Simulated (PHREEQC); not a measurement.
PHREEQC input (ion-association model, phreeqc.dat):

```
SOLUTION 1
  temp 20
  units mol/kgw
  pH 7 charge
  S(6) 0.0011
  Fe(2) 0.0011
  Cl 0.22
  Cu(2) 0.11
END
```

Output (species under 1e-10 mol/kgw left out):

```
Initial solution 1.

-----------------------------Solution composition------------------------------

	Elements           Molality       Moles

	Cl                2.200e-01   2.200e-01
	Cu(2)             1.100e-01   1.100e-01
	Fe(2)             1.100e-03   1.100e-03
	S(6)              1.100e-03   1.100e-03

----------------------------Description of solution----------------------------

                                       pH  =   4.300      Charge balance
                                       pe  =   4.000
    Specific Conductance (µS/cm,  20°C)  = 16125
                        Density (g/cm³)  =   1.01176
                               Volume (L)  =   1.00316
                        Activity of water  =   0.995
                 Ionic strength (mol/kgw)  =   3.057e-01
                       Mass of water (kg)  =   1.000e+00
                 Total alkalinity (eq/kg)  =   7.088e-18
                       Temperature (°C)  =  20.00
                  Electrical balance (eq)  =  -9.660e-17
 Percent error, 100*(Cat-|An|)/(Cat+|An|)  =  -0.00
                               Iterations  =  10
                                  Total H  = 1.110126e+02
                                  Total O  = 5.551068e+01

----------------------------Distribution of species----------------------------

                                               Log       Log       Log    mole V
   Species          Molality    Activity  Molality  Activity     Gamma  cm³/mol

   H+              6.407e-05   5.016e-05    -4.193    -4.300    -0.106      0.00
   OH-             2.013e-10   1.357e-10    -9.696    -9.867    -0.171     -3.53
   H2O             5.551e+01   9.946e-01     1.744    -0.002     0.000     18.05
Cl            2.200e-01
   Cl-             2.066e-01   1.418e-01    -0.685    -0.848    -0.163     18.37
   CuCl+           1.216e-02   8.368e-03    -1.915    -2.077    -0.162      2.67
   CuCl2           5.622e-04   6.032e-04    -3.250    -3.220     0.031     24.79
   FeCl+           7.876e-05   5.789e-05    -4.104    -4.237    -0.134     (0)
   CuCl3-          4.029e-07   2.774e-07    -6.395    -6.557    -0.162     (0)
   CuCl4-2         6.769e-10   1.752e-10    -9.169    -9.756    -0.587     (0)
Cu(2)         1.100e-01
   Cu+2            9.660e-02   2.812e-02    -1.015    -1.551    -0.536    -25.62
   CuCl+           1.216e-02   8.368e-03    -1.915    -2.077    -0.162      2.67
   CuSO4           6.184e-04   6.635e-04    -3.209    -3.178     0.031     12.42
   CuCl2           5.622e-04   6.032e-04    -3.250    -3.220     0.031     24.79
   Cu2(OH)2+2      2.813e-05   8.211e-06    -4.551    -5.086    -0.535     (0)
   CuOH+           8.099e-06   5.576e-06    -5.092    -5.254    -0.162     (0)
   CuCl3-          4.029e-07   2.774e-07    -6.395    -6.557    -0.162     (0)
   Cu(OH)2         2.153e-07   2.310e-07    -6.667    -6.636     0.031     (0)
   CuCl4-2         6.769e-10   1.752e-10    -9.169    -9.756    -0.587     (0)
Fe(2)         1.100e-03
   Fe+2            1.016e-03   2.957e-04    -2.993    -3.529    -0.536    -21.45
   FeCl+           7.876e-05   5.789e-05    -4.104    -4.237    -0.134     (0)
   FeSO4           5.346e-06   5.736e-06    -5.272    -5.241     0.031     24.60
   FeHSO4+         2.538e-09   1.865e-09    -8.596    -8.729    -0.134     (0)
   FeOH+           1.778e-09   1.268e-09    -8.750    -8.897    -0.147     (0)
S(6)          1.100e-03
   CuSO4           6.184e-04   6.635e-04    -3.209    -3.178     0.031     12.42
   SO4-2           4.755e-04   1.197e-04    -3.323    -3.922    -0.599     15.68
   FeSO4           5.346e-06   5.736e-06    -5.272    -5.241     0.031     24.60
   HSO4-           7.137e-07   5.246e-07    -6.146    -6.280    -0.134     40.36
   FeHSO4+         2.538e-09   1.865e-09    -8.596    -8.729    -0.134     (0)

------------------------------Saturation indices-------------------------------

  Phase               SI** log IAP   log K(293 K,   1 atm)

  H2(g)           -16.64    -19.73   -3.09  H2
  H2O(g)           -1.64     -0.00    1.63  H2O
  Melanterite      -5.20     -7.47   -2.27  FeSO4:7H2O
  O2(g)           -51.72    -54.57   -2.85  O2

**For a gas, SI = log10(fugacity). Fugacity = pressure * phi / 1 atm.
  For ideal gases, phi = 1.
```

This is a speciation only: nothing precipitates in the calculation. Rows of some solids may be left out of the saturation table. The pe isn't typed and stays at its default of 4, so the indices of metals, sulfur and redox gases mean little. The printed conductance leaves out ions that have no diffusion coefficient in the database.
